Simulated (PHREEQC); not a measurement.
Part of a PHREEQC output (ion-association model, phreeqc.dat) (species under 1e-09 mol/kgw left out):

```
Initial solution 1.

-----------------------------Solution composition------------------------------

	Elements           Molality       Moles

	C(4)              5.700e-05   5.700e-05
	Na                1.140e-04   1.140e-04
	P                 2.400e-03   2.400e-03

----------------------------Description of solution----------------------------

                                       pH  =   2.761      Charge balance
                                       pe  =   4.000
    Specific Conductance (µS/cm,  25°C)  = 678
                        Density (g/cm³)  =   0.99719
                               Volume (L)  =   1.00305
                        Activity of water  =   1.000
                 Ionic strength (mol/kgw)  =   1.930e-03
                       Mass of water (kg)  =   1.000e+00
                 Total alkalinity (eq/kg)  =  -2.286e-03
                       Total CO2 (mol/kg)  =   5.700e-05
                       Temperature (°C)  =  25.00
                  Electrical balance (eq)  =   1.092e-13
 Percent error, 100*(Cat-|An|)/(Cat+|An|)  =   0.00
                               Iterations  =  10
                                  Total H  = 1.110195e+02
                                  Total O  = 5.551593e+01

----------------------------Distribution of species----------------------------

                                               Log       Log       Log    mole V
   Species          Molality    Activity  Molality  Activity     Gamma  cm³/mol

   H+              1.816e-03   1.735e-03    -2.741    -2.761    -0.020      0.00
   H2O             5.551e+01   9.999e-01     1.744    -0.000     0.000     18.07
C(4)          5.700e-05
   CO2             5.698e-05   5.701e-05    -4.244    -4.244     0.000     34.43
   HCO3-           1.533e-08   1.461e-08    -7.815    -7.835    -0.021     24.70
Na            1.140e-04
   Na+             1.140e-04   1.086e-04    -3.943    -3.964    -0.021     -1.46
P             2.400e-03
   H2PO4-          1.930e-03   1.840e-03    -2.714    -2.735    -0.021     33.22
   H3PO4           4.698e-04   4.700e-04    -3.328    -3.328     0.000     47.41
   HPO4-2          7.981e-08   6.583e-08    -7.098    -7.182    -0.084      6.76

------------------------------Saturation indices-------------------------------

  Phase               SI** log IAP   log K(298 K,   1 atm)

  CO2(g)           -2.78     -4.24   -1.47  CO2
  H2(g)           -13.57    -16.67   -3.10  H2
  H2O(g)           -1.50     -0.00    1.50  H2O
  O2(g)           -56.15    -59.04   -2.89  O2

**For a gas, SI = log10(fugacity). Fugacity = pressure * phi / 1 atm.
  For ideal gases, phi = 1.
```

Problem. What share of the P does its main species hold, and what mean charge does dissolved P carry?

Solution. H2PO4- holds 80 % of the P; over all its species the charge per P is -0.80.

Precipitation was switched off in this run. Rows of some solids may be left out of the saturation table. The pe isn't typed and stays at its default of 4, so the indices of metals, sulfur and redox gases mean little.
